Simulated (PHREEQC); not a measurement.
Part of a PHREEQC output (ion-association model, phreeqc.dat) (species under 1e-09 mol/kgw left out):

```
Initial solution 1.

-----------------------------Solution composition------------------------------

	Elements           Molality       Moles

	C(4)              2.400e-03   2.400e-03
	K                 2.400e-03   2.400e-03
	Na                4.800e-03   4.800e-03
	P                 2.400e-03   2.400e-03

----------------------------Description of solution----------------------------

                                       pH  =   8.813      Charge balance
                                       pe  =   4.000
    Specific Conductance (µS/cm,   5°C)  = 412
                        Density (g/cm³)  =   1.00047
                               Volume (L)  =   1.00011
                        Activity of water  =   1.000
                 Ionic strength (mol/kgw)  =   9.558e-03
                       Mass of water (kg)  =   1.000e+00
                 Total alkalinity (eq/kg)  =   4.800e-03
                       Total CO2 (mol/kg)  =   2.400e-03
                       Temperature (°C)  =   5.00
                  Electrical balance (eq)  =  -2.066e-14
 Percent error, 100*(Cat-|An|)/(Cat+|An|)  =  -0.00
                               Iterations  =   8
                                  Total H  = 1.110172e+02
                                  Total O  = 5.552301e+01

----------------------------Distribution of species----------------------------

                                               Log       Log       Log    mole V
   Species          Molality    Activity  Molality  Activity     Gamma  cm³/mol

   OH-             1.340e-06   1.212e-06    -5.873    -5.916    -0.043     -5.46
   H+              1.676e-09   1.537e-09    -8.776    -8.813    -0.038      0.00
   H2O             5.551e+01   9.998e-01     1.744    -0.000     0.000     18.02
C(4)          2.400e-03
   HCO3-           2.326e-03   2.116e-03    -2.633    -2.675    -0.041     22.44
   CO3-2           5.612e-05   3.839e-05    -4.251    -4.416    -0.165     -8.41
   CO2             1.066e-05   1.068e-05    -4.972    -4.971     0.001     33.37
   NaHCO3          5.814e-06   5.827e-06    -5.236    -5.235     0.001      1.80
   NaCO3-          1.160e-06   1.052e-06    -5.936    -5.978    -0.043     -4.01
K             2.400e-03
   K+              2.393e-03   2.165e-03    -2.621    -2.664    -0.043      8.15
   KHPO4-          7.364e-06   6.697e-06    -5.133    -5.174    -0.041     40.04
Na            4.800e-03
   Na+             4.778e-03   4.338e-03    -2.321    -2.363    -0.042     -2.86
   NaHPO4-         1.475e-05   1.342e-05    -4.831    -4.872    -0.041     34.54
   NaHCO3          5.814e-06   5.827e-06    -5.236    -5.235     0.001      1.80
   NaCO3-          1.160e-06   1.052e-06    -5.936    -5.978    -0.043     -4.01
P             2.400e-03
   HPO4-2          2.328e-03   1.586e-03    -2.633    -2.800    -0.167      7.21
   H2PO4-          4.870e-05   4.429e-05    -4.312    -4.354    -0.041     33.67
   NaHPO4-         1.475e-05   1.342e-05    -4.831    -4.872    -0.041     34.54
   KHPO4-          7.364e-06   6.697e-06    -5.133    -5.174    -0.041     40.04
   PO4-3           7.366e-07   3.030e-07    -6.133    -6.519    -0.386    -21.29

------------------------------Saturation indices-------------------------------

  Phase               SI** log IAP   log K(278 K,   1 atm)

  CO2(g)           -3.78     -4.97   -1.19  CO2
  H2(g)           -25.65    -28.68   -3.03  H2
  H2O(g)           -2.06     -0.00    2.06  H2O
  O2(g)           -39.22    -41.93   -2.71  O2

**For a gas, SI = log10(fugacity). Fugacity = pressure * phi / 1 atm.
  For ideal gases, phi = 1.
```

Task: What share of the C does its main species hold, and what mean charge does dissolved C carry?

Result: HCO3- holds 97 % of the C; over all its species the charge per C is -1.02.

No solid was allowed to form. Species that the database lacks are ignored. Away from 25 °C the constants follow the database's enthalpies or fits; those with neither stay at their 25 °C values. Rows of some solids may be left out of the saturation table. The pe isn't typed and stays at its default of 4, so the indices of metals, sulfur and redox gases mean little. Solids whose constants lack an enthalpy keep their 25 °C log K in the table.
